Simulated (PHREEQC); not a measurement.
Part of a PHREEQC output (ion-association model, phreeqc.dat) (species under 1e-09 mol/kgw left out):

```
Initial solution 1.

-----------------------------Solution composition------------------------------

	Elements           Molality       Moles

	F                 6.914e-02   6.914e-02
	K                 1.400e-04   1.400e-04
	Na                1.300e-02   1.300e-02

----------------------------Description of solution----------------------------

                                       pH  =   2.521      Charge balance
                                       pe  =   4.000
    Specific Conductance (µS/cm,  20°C)  = 2108
                        Density (g/cm³)  =   0.99924
                               Volume (L)  =   1.00243
                        Activity of water  =   0.999
                 Ionic strength (mol/kgw)  =   1.642e-02
                       Mass of water (kg)  =   1.000e+00
                 Total alkalinity (eq/kg)  =  -5.600e-02
                       Temperature (°C)  =  20.00
                  Electrical balance (eq)  =  -2.731e-15
 Percent error, 100*(Cat-|An|)/(Cat+|An|)  =  -0.00
                               Iterations  =   8
                                  Total H  = 1.110684e+02
                                  Total O  = 5.550622e+01

----------------------------Distribution of species----------------------------

                                               Log       Log       Log    mole V
   Species          Molality    Activity  Molality  Activity     Gamma  cm³/mol

   H+              3.356e-03   3.011e-03    -2.474    -2.521    -0.047      0.00
   H2O             5.551e+01   9.986e-01     1.744    -0.001     0.000     18.05
F             6.914e-02
   HF              5.009e-02   5.028e-02    -1.300    -1.299     0.002     12.26
   F-              1.386e-02   1.217e-02    -1.858    -1.915    -0.056     -1.30
   HF2-            2.555e-03   2.251e-03    -2.593    -2.648    -0.055     21.90
   NaF             7.961e-05   7.991e-05    -4.099    -4.097     0.002      7.06
K             1.400e-04
   K+              1.400e-04   1.230e-04    -3.854    -3.910    -0.056      8.92
Na            1.300e-02
   Na+             1.292e-02   1.141e-02    -1.889    -1.943    -0.054     -1.62
   NaF             7.961e-05   7.991e-05    -4.099    -4.097     0.002      7.06

------------------------------Saturation indices-------------------------------

  Phase               SI** log IAP   log K(293 K,   1 atm)

  H2(g)           -13.08    -16.17   -3.09  H2
  H2O(g)           -1.63     -0.00    1.63  H2O
  O2(g)           -58.83    -61.68   -2.85  O2

**For a gas, SI = log10(fugacity). Fugacity = pressure * phi / 1 atm.
  For ideal gases, phi = 1.
```

Problem. What share of the F does its main species hold, and what mean charge does dissolved F carry?

Solution. HF holds 72 % of the F; over all its species the charge per F is -0.24.

No solid was allowed to form. Species that the database lacks are ignored. Rows of some solids may be left out of the saturation table. The pe isn't typed and stays at its default of 4, so the indices of metals, sulfur and redox gases mean little. The printed conductance leaves out ions that have no diffusion coefficient in the database.
